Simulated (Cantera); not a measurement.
# Carbon deposition, reforming and gasification: C2H5OH + H2O + N2

Charge: 1 mol C2H5OH, 0.69 mol H2O, 17 mol N2, at 94.0 bar.

Equilibrium computed with Cantera from the NASA thermochemical tables; the gas is ideal and each condensed phase is pure. Candidate condensed phases: C, C6H6, C7H8, C8H18, H2O; 136 gas species. The ideal-gas law is rough above about 30 bar. Kinetics and transport are ignored.

From 573 K to 1773 K the condensed part is C(graphite). The main C-bearing gas is CH4 at 573 K and CO at 1773 K. The share of C in condensed phases is highest at 573 K (33.3 %) and lowest at 1373 K (10.7 %).

```csv
T (K),x N2,x H2,x CO,x H2O,x CH4,x CO2,n C(graphite)
573,0.863,0.00174,5.70e-6,0.0677,0.0586,0.00905,0.667
773,0.856,0.0167,0.000767,0.0573,0.0553,0.0135,0.617
973,0.833,0.0577,0.0124,0.0417,0.0402,0.0144,0.635
1173,0.795,0.110,0.0487,0.0178,0.0220,0.00623,0.354
1373,0.771,0.143,0.0702,0.00441,0.00967,0.00105,0.214
1573,0.764,0.156,0.0744,0.00113,0.00418,0.000187,0.232
1773,0.761,0.160,0.0752,0.000369,0.00202,4.68e-5,0.229
```
x: gas mole fraction; n: condensed amount in mol.
